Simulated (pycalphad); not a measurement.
An equivalent pycalphad script:

```python
from pycalphad import Database, equilibrium, calculate, variables as v
import numpy as np
db = Database('COST507.tdb')
comps = ['SI', 'TI', 'VA']
phases = ['BCC_A2', 'DIAMOND_A4', 'HCP_A3', 'LIQUID', 'SI2TI', 'SI3TI5', 'SI4TI5', 'SITI', 'SITI3']
eq = equilibrium(db, comps, phases, {v.X('TI'): 0.516, v.T: np.arange(2600, 499, -40), v.P: 101325, v.N: 1}, output=['HM', 'SM'])
```

All values are pycalphad results on the COST 507 light-alloy database (1999) (1 atm), not direct measurements. The database dates from 1999; later assessments differ in places, in temperatures and in the compounds included. Phase fractions are per mole of atoms. Kinetics are ignored, which matters at the lower temperatures.

Results at three of the temperatures:

```
T = 1320.00 K, P = 101325 Pa, N = 1 mol of atoms
G = -130782 J/mol, H = -49230 J/mol, S = 61.78 J/(mol K)  (SER reference)
chemical potentials (J/mol): Si -90224, Ti -168824
phase             fraction      x(Si)      x(Ti)
SITI                0.7120     0.5000     0.5000
SI4TI5              0.2880     0.4444     0.5556
```

```
T = 1120.00 K, P = 101325 Pa, N = 1 mol of atoms
G = -118929 J/mol, H = -55485 J/mol, S = 56.65 J/(mol K)  (SER reference)
chemical potentials (J/mol): Si -82858, Ti -152763
phase             fraction      x(Si)      x(Ti)
SITI                0.7120     0.5000     0.5000
SI4TI5              0.2880     0.4444     0.5556
```

```
T = 680.00 K, P = 101325 Pa, N = 1 mol of atoms
G = -96966 J/mol, H = -68234 J/mol, S = 42.25 J/(mol K)  (SER reference)
chemical potentials (J/mol): Si -70292, Ti -121986
phase             fraction      x(Si)      x(Ti)
SITI                0.7120     0.5000     0.5000
SI4TI5              0.2880     0.4444     0.5556
```

Changes of the phase set, refined by bisection:

```tsv
T (°C)	phases above	phases below
1941.3	liquid	liquid + SI3TI5
1919.5	liquid + SI3TI5	liquid + SI4TI5
1569.7	liquid + SI4TI5	SI4TI5 + SITI
```

Database names, with the compositions (at.%) that they take in these runs: SI3TI5: Ti 60 Si 40; SI4TI5: Ti 56 Si 44; SITI: Si 50 Ti 50.
